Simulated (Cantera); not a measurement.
A closed system holds: 1 mol CHF3, 3.5 mol H2, held at 23.0 Pa.

These are equilibrium values from Cantera (NASA tables, ideal gas, pure condensed phases), not measurements of a reactor. Candidate condensed phases: C, C6H6, C7H8, C8H18; 95 gas species. The numbers say what is thermodynamically allowed, not how fast it happens. All values below are at 875 °C.

Base state: HF 0.545, H2 0.455 (mole fractions); condensed: C(graphite).

What changes in the equilibrium state with this change: H2 from 3.5 to 0.13 mol?


```
species           before  after
----------------  ------  -----
HF                 0.545  0.743
CF4                <1e-9  0.257
H2                 0.455  <1e-9
C(graphite), mol   1.000  0.565
```
Gases not in the tables: C2F6 and larger saturated fluorocarbons.

What changes in the equilibrium state with this change: CHF3 replaced by CH3Cl?


```tsv
species	before	after
H2	0.455	0.818
HCl	0	0.182
HF	0.545	0
C(graphite), mol	1.000	1.000
```

What changes in the equilibrium state with this change: H2 from 3.5 to 0.46 mol?


| species | before | after |
|---|---|---|
| HF | 0.545 | 0.877 |
| CF4 | <1e-9 | 0.123 |
| H2 | 0.455 | <1e-9 |
| C(graphite), mol | 1.000 | 0.730 |
Gases not in the tables: C2F6 and larger saturated fluorocarbons.
